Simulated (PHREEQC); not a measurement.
Part of a PHREEQC output (ion-association model, wateq4f.dat) (species under 1e-09 mol/kgw left out):

```
Initial solution 1.

-----------------------------Solution composition------------------------------

	Elements           Molality       Moles

	Ca                4.600e-01   4.600e-01
	Cl                9.200e-01   9.200e-01
	Na                2.400e+00   2.400e+00
	S(6)              1.200e+00   1.200e+00

----------------------------Description of solution----------------------------

                                       pH  =   7.235      Charge balance
                                       pe  =   4.000
                        Activity of water  =   0.929
                 Ionic strength (mol/kgw)  =   2.853e+00
                       Mass of water (kg)  =   1.000e+00
                 Total alkalinity (eq/kg)  =   2.411e-17
                       Temperature (°C)  =  25.00
                  Electrical balance (eq)  =   1.485e-13
 Percent error, 100*(Cat-|An|)/(Cat+|An|)  =   0.00
                               Iterations  =   8
                                  Total H  = 1.110124e+02
                                  Total O  = 6.030622e+01

----------------------------Distribution of species----------------------------

                                               Log       Log       Log    mole V
   Species          Molality    Activity  Molality  Activity     Gamma  cm³/mol

   OH-             3.132e-07   1.596e-07    -6.504    -6.797    -0.293     (0)
   H+              8.112e-08   5.826e-08    -7.091    -7.235    -0.144      0.00
   H2O             5.551e+01   9.288e-01     1.744    -0.032     0.000     18.07
Ca            4.600e-01
   CaSO4           2.706e-01   5.219e-01    -0.568    -0.282     0.285     (0)
   Ca+2            1.894e-01   6.841e-02    -0.723    -1.165    -0.442     (0)
   CaOH+           2.862e-07   1.810e-07    -6.543    -6.742    -0.199     (0)
   CaHSO4+         1.363e-07   1.781e-07    -6.865    -6.749     0.116     (0)
Cl            9.200e-01
   Cl-             9.200e-01   5.173e-01    -0.036    -0.286    -0.250     (0)
Na            2.400e+00
   Na+             1.878e+00   1.659e+00     0.274     0.220    -0.054     (0)
   NaSO4-          5.224e-01   3.180e-01    -0.282    -0.498    -0.216     (0)
S(6)          1.200e+00
   NaSO4-          5.224e-01   3.180e-01    -0.282    -0.498    -0.216     (0)
   SO4-2           4.070e-01   3.824e-02    -0.390    -1.418    -1.027     (0)
   CaSO4           2.706e-01   5.219e-01    -0.568    -0.282     0.285     (0)
   HSO4-           3.819e-07   2.166e-07    -6.418    -6.664    -0.246     (0)
   CaHSO4+         1.363e-07   1.781e-07    -6.865    -6.749     0.116     (0)

------------------------------Saturation indices-------------------------------

  Phase               SI** log IAP   log K(298 K,   1 atm)

  Gypsum            1.93     -2.65   -4.58  CaSO4:2H2O
  H2(g)           -22.47    -25.62   -3.15  H2
  H2O(g)           -1.54     -0.03    1.51  H2O
  Halite           -1.65     -0.07    1.58  NaCl
  Mirabilite       -0.18     -1.30   -1.11  Na2SO4:10H2O
  O2(g)           -38.31    -41.21   -2.89  O2
  Portlandite      -9.56     13.24   22.80  Ca(OH)2
  Thenardite       -0.80     -0.98   -0.18  Na2SO4

**For a gas, SI = log10(fugacity). Fugacity = pressure * phi / 1 atm.
  For ideal gases, phi = 1.
```

Q: What share of the Ca does its main species hold, and what mean charge does dissolved Ca carry?

A: CaSO4 holds 59 % of the Ca; over all its species the charge per Ca is 0.82.

Precipitation was switched off in this run. Examples of supersaturated solids here: Gypsum. Others may be too. The ionic strength is past about 0.7 mol/kgw, beyond the range of this activity model, so the values are rough. Rows of some solids may be left out of the saturation table. The pe isn't typed and stays at its default of 4, so the indices of metals, sulfur and redox gases mean little.
